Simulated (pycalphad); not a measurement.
## Phase fractions of Ti-17.39Si (wt.%)

CALPHAD calculation (pycalphad, COST 507 light-alloy database (1999)), 1 atm. The database dates from 1999; later assessments differ in places, in temperatures and in the compounds included. Amounts are mole fractions of atoms. Diffusion is slow at the low end, where real alloys seldom reach equilibrium.

```csv
T (K),liquid,SI3TI5,bcc,SITI3
2200,1.000,-,-,-
2100,0.811,0.189,-,-
2000,0.680,0.320,-,-
1900,0.588,0.412,-,-
1800,0.516,0.484,-,-
1700,0.455,0.545,-,-
1600,-,0.701,0.299,-
1500,-,0.703,0.297,-
1400,-,0.126,-,0.874
1300,-,0.122,-,0.878
1200,-,0.119,-,0.881
1100,-,0.117,-,0.883
1000,-,0.115,-,0.885
900,-,0.114,-,0.886
800,-,0.113,-,0.887
700,-,0.112,-,0.888
600,-,0.112,-,0.888
500,-,0.112,-,0.888
```

Database names, with the compositions (at.%) that they take in these runs: SI3TI5: Ti 63 Si 36; SITI3: Ti 75 Si 25.
